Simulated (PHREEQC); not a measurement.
Consider water at 25 °C with 0.0061 mol Na2S, 0.0015 mol HCl and 0.00048 mol NaAsO2 per kg of water. Closed to the air; pH follows from the charge balance.

All values are PHREEQC results (ion-association model, wateq4f.dat), not measurements.

```csv
quantity,before,after
pH,11.59,3.03
ionic strength (mol/kgw),0.0131,0.00760
H2AsO3- (mol/kgw),0.000385,3.97e-10
H3AsO3 (mol/kgw),1.23e-6,0.000480
SI of Halite (NaCl),-6.40,-5.96
SI of Arsenolite (As2O3),-10.44,-5.26
```

Problem. Name the change that produced these shifts.
A) NaAsO2 from 0.00048 to 4.8e-05 mol/kgw
B) HCl from 0.0015 to 0.00075 mol/kgw
C) Na2S replaced by NaCl at the same molality
D) diluted 2-fold with water
E) temperature from 25 to 75 °C

Solution. C, Na2S replaced by NaCl at the same molality

No solid was allowed to form. The database's pK near 12.9 for HS-/S-2 is now thought far too low, so its S-2 is overstated.
